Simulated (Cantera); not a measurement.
## Stirred combustor or abatement burner

A perfectly stirred reactor is fed with 8.26 % C2H6, 19.3 % O2, 72.5 % N2, equivalence ratio 1.5, at 0.430 bar; it is adiabatic with a 800 K inlet, and is followed from long to short residence time, starting on the burning branch (τ in s: 0.29, 0.13, 0.058, 0.026, 0.012, 0.0053, 0.0024, 0.0011, 0.00048, 0.00022, 9.8e-05, 4.4e-05).

Cantera simulation using GRI-Mech 3.0 (53 species, 325 reactions); the numbers are that mechanism's predictions, not measurements.

```tsv
τ (s)	T (K)	x C2H6	x O2	x N2O	x CO2	x H2O2
0.29	2295	1.39e-7	0.000107	1.10e-8	0.0417	4.94e-9
0.13	2287	2.97e-7	0.000151	1.33e-8	0.0418	6.16e-9
0.058	2277	6.30e-7	0.000223	1.69e-8	0.0418	7.88e-9
0.026	2265	1.33e-6	0.000334	2.22e-8	0.0418	9.98e-9
0.012	2252	2.74e-6	0.000493	3.04e-8	0.0418	1.22e-8
0.0053	2240	5.99e-6	0.000759	4.58e-8	0.0417	1.49e-8
0.0024	2229	1.31e-5	0.00122	7.22e-8	0.0413	1.85e-8
0.0011	2216	2.91e-5	0.00214	1.10e-7	0.0404	2.55e-8
0.00048	2191	7.20e-5	0.00430	1.32e-7	0.0382	4.74e-8
0.00022	2138	0.000191	0.00926	8.61e-8	0.0337	1.28e-7
9.8e-5	800	0.0826	0.193	<1e-12	<1e-12	<1e-12
4.4e-5	800	0.0826	0.193	<1e-12	<1e-12	<1e-12
```
x: mole fraction; the columns are a selection and need not sum to one.
